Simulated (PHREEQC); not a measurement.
**Acid mine or pickling water: an equilibrium model**

Synthetic water in mg/L, 95 °C, pH 2.23, pe 8.6:

```
constituent  mg/L
-----------  ----
Na            937
K             538
Ca            111
Mg            180
Cl            176
S(6) as SO4  3880
Ba           2.75
Sr            163
```

Valence states are taken as typed.

Computed with PHREEQC (ion-association model, phreeqc.dat).

```json
{
  "ionic_strength": "0.0797 mol/kgw",
  "specific_conductance": "22400 µS/cm",
  "density": "0.967 g/cm³",
  "total_alkalinity": "-27.6 meq/kg",
  "charge_balance_error": "16.5 %"
}
```

| species | molality | activity | log γ |
|---|---|---|---|
| Na+ | 0.0398 | 0.0306 | -0.114 |
| HSO4- | 0.0202 | 0.0154 | -0.116 |
| K+ | 0.0128 | 0.00966 | -0.124 |
| SO4-2 | 0.0121 | 0.00424 | -0.455 |
| H+ | 0.00724 | 0.00589 | -0.090 |
| Cl- | 0.00499 | 0.00377 | -0.123 |
| MgSO4 | 0.00458 | 0.00466 | 0.008 |
| Mg+2 | 0.00287 | 0.00109 | -0.421 |
| Ca+2 | 0.00186 | 0.000676 | -0.438 |

No solid was allowed to form. The solution is supersaturated, for example in Barite, Celestite, so a real one may precipitate; this is no full list. Constants without temperature data keep their 25 °C values here.
